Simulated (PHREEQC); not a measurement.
Sulfide liquor (model solution)

Dissolve 0.16 mol/kgw NH4HS, 0.033 mol/kgw NaOH and 5.1e-05 mol/kgw FeCl2 at 5 °C. It is in equilibrium with CO2 at log p = 0 (atm). Otherwise closed; pH follows from the charge balance.

The numbers come from PHREEQC with the ion-association model, wateq4f.dat.

**Question.** Give the saturation index SI = log(IAP/K) of Natron (Na2CO3:10H2O), Nahcolite (NaHCO3), before anything precipitates. Which could form?

**Answer.** Natron -5.93; Nahcolite -1.85. All of them are undersaturated. (pH 6.74.)

Carbamate, which ammonia and carbonate form, is missing from the database. Away from 25 °C the constants follow the database's enthalpies or fits; those with neither stay at their 25 °C values.
